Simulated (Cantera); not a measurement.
Reactions in the system H-Mg-O-S

Standard-state values (1 bar) from the NASA 1993 polynomials, evaluated with Cantera. Values are per mole of reaction as written; species without (g) are pure solids or liquids, kept so even where they would boil at 1 bar.

2 SO2(g) + 4 Mg(OH)2 = S2(g) + 8 OH(g) + 4 MgO

| T (K) | ΔH° (kJ) | ΔS° (J/K) | ΔG° (kJ) | log10 K |
|---|---|---|---|---|
| 473 | 2329.7 | 1055.3 | 1830.5 | -202.14 |
| 523 | 2327.7 | 1051.4 | 1777.8 | -177.56 |
| 573 | 2325.4 | 1047.1 | 1725.4 | -157.28 |
| 623 | 2322.7 | 1042.6 | 1673.1 | -140.28 |
| 673 | 2319.7 | 1038.0 | 1621.1 | -125.82 |
| 723 | 2316.5 | 1033.4 | 1569.3 | -113.38 |
| 773 | 2313.0 | 1028.8 | 1517.8 | -102.56 |
| 823 | 2309.4 | 1024.3 | 1466.4 | -93.07 |
| 873 | 2305.7 | 1019.9 | 1415.3 | -84.68 |
| 923 | 2301.8 | 1015.5 | 1364.5 | -77.22 |
| 973 | 2297.8 | 1011.3 | 1313.8 | -70.53 |
